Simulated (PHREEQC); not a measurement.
AlCl3 is added in steps, without added water, to 1 kg of water holding 0.12 mol KOH, 1.1e-06 mol H4SiO4 and 0.011 mol CuSO4, at 25 °C. O2 is buffered at 0.21 atm. No CO2 enters from the air. Only these solids could form: Al(OH)3(a), Tenorite, Brochantite, Antlerite, Atacamite, Quartz, Basaluminite, Chalcanthite, AlumK.

Base run: PHREEQC, ion-association model, wateq4f.dat. Each further column changes one thing. The table gives pH.

```
AlCl3 added (mol)   base  CuSO4 left out  KOH left out  diluted 2-fold with water  no solid may form
-----------------  -----  --------------  ------------  -------------------------  -----------------
0                  12.86           12.95          4.46                      12.59              12.80
0.009              12.66           12.80          3.79                      12.01                  ?
0.021              12.02           12.43          3.65                          ?              11.97
0.03                9.65           10.22          3.58                       4.61               6.74
0.039               8.36            9.22          3.51                       4.50               6.33
0.051               4.63            4.56          3.45                       4.44               6.10
0.06                4.53            4.49          3.41                       4.41               5.98
0.069               4.48            4.44          3.38                       4.39               5.88
0.081               4.43            4.41          3.34                       4.33                  ?
0.09                4.41            4.39          3.32                       4.28                  ?
0.099               4.39               ?          3.30                       4.23               5.63
0.111               4.36            4.35          3.27                       4.17               5.56
0.12                4.35            4.34          3.26                       4.13               5.52
```

Question: Some entries are withheld; supply them.

Answer: 
- 0.009, no solid may form: 12.60
- 0.021, diluted 2-fold with water: 5.34
- 0.081, no solid may form: 5.77
- 0.09, no solid may form: 5.70
- 0.099, CuSO4 left out: 4.37

The database's constant for dissolved Cu(OH)2 is higher than later reviews accept.  The ionic strength passes 0.7 mol/kgw, the rough limit of the ion-association models, in part of: KOH left out. In at least one series the solution becomes supersaturated in solids that the run did not let form, among them Al(OH)3(a), Tenorite, Brochantite, Antlerite, Atacamite. Solids allowed in the column 'CuSO4 left out': Al(OH)3(a), Quartz. Solids allowed in the column 'KOH left out': Al(OH)3(a), Tenorite, Brochantite, Antlerite, Atacamite, Quartz, Basaluminite, Chalcanthite.
